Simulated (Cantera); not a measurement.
## Titanium nitride, carbide and oxide coatings: Ti(NMe₂)₄ + N₂

Feed: 1 mol Ti(NMe₂)₄, 11 mol N₂, held at 1330 Pa.

Method: chemical equilibrium by Gibbs-energy minimisation in Cantera with the NASA 1993 tables (ideal gas, pure condensed phases). Candidate condensed phases: C, C₆H₆, C₇H₈, C₈H₁₈, Ti, TiC, TiN; 93 gas species. The feed counts by its element totals alone. TiN, TiC: taken at fixed stoichiometry. Condensed phases not in the tables: solid solutions among these carbides, nitrides and lower oxides. Kinetics and transport are ignored.

| T (°C) | x N₂ | x H₂ | x H | x HCN | x HNC | x C₂H₂ (acetylene) | x CH₄ | x CN | n C(graphite) | n TiN(s) | n TiC(s) |
|---|---|---|---|---|---|---|---|---|---|---|---|
| 1075 | 0.510 | 0.490 | 1.40e-5 | 0.000160 | 1.56e-6 | 5.89e-7 | 1.87e-5 | 1.08e-11 | 8.00 | 1.00 | 0 |
| 1175 | 0.510 | 0.490 | 5.59e-5 | 0.000361 | 5.12e-6 | 2.33e-6 | 1.07e-5 | 1.60e-10 | 7.99 | 1.00 | 0 |
| 1275 | 0.520 | 0.479 | 0.000185 | 0.000732 | 1.44e-5 | 7.52e-6 | 6.29e-6 | 1.68e-9 | 6.98 | 0 | 1.00 |
| 1375 | 0.519 | 0.479 | 0.000534 | 0.00136 | 3.56e-5 | 2.14e-5 | 4.10e-6 | 1.32e-8 | 6.96 | 0 | 1.00 |
| 1475 | 0.518 | 0.478 | 0.00137 | 0.00235 | 7.92e-5 | 5.39e-5 | 2.80e-6 | 8.12e-8 | 6.94 | 0 | 1.00 |
| 1575 | 0.517 | 0.476 | 0.00317 | 0.00382 | 0.000161 | 0.000122 | 1.99e-6 | 4.10e-7 | 6.89 | 0 | 1.00 |
| 1675 | 0.515 | 0.472 | 0.00672 | 0.00589 | 0.000304 | 0.000254 | 1.45e-6 | 1.75e-6 | 6.83 | 0 | 1.000 |
x: gas mole fraction; n: condensed amount in mol.

From 1075 °C to 1175 °C the condensed part is C(graphite) + TiN(s). From 1275 °C to 1675 °C the condensed part is C(graphite) + TiC(s).
